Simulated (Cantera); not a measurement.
An adiabatic, constant-volume homogeneous reactor starts with C₂H₄ : O₂ : N₂ : H₂O = 1 : 7.14 : 61.4 : 3.6 (molar parts), at 1475 K and 12.0 bar. Integrator tolerance rtol = 1e-08.

Model: GRI-Mech 3.0 (53 species, 325 reactions), integrated in Cantera. GRI-Mech 3.0 was tuned for natural gas; its chemistry of ethylene as a main component is partial and can be far from experiment. The pressure lies above the range GRI-Mech 3.0 was tuned for (to about 10 atm).

Q: What does this change do: initial temperature 1475 to 1550 K?

A: 
```tsv
quantity	before	after
time of steepest temperature rise	13.4 µs	7.79 µs
temperature at 0.400 s	2080 K	2144 K
equilibrium temperature	2078 K	2144 K
x(C₂H₄) at 0.400 s	<1e-12 (gas-phase equilibrium <1e-12)	<1e-12 (gas-phase equilibrium <1e-12)
x(O₂) at 0.400 s	0.0543 (gas-phase equilibrium 0.0539)	0.0534 (gas-phase equilibrium 0.0534)
x(H₂O) at 0.400 s	0.0760 (gas-phase equilibrium 0.0760)	0.0759 (gas-phase equilibrium 0.0759)
x(OH) at 0.400 s	0.000915 (gas-phase equilibrium 0.000905)	0.00121 (gas-phase equilibrium 0.00121)
x(H₂O₂) at 0.400 s	1.74e-7 (gas-phase equilibrium 1.73e-7)	2.07e-7 (gas-phase equilibrium 2.07e-7)
x(CH₂CO) at 0.400 s	<1e-12 (gas-phase equilibrium <1e-12)	<1e-12 (gas-phase equilibrium <1e-12)
```
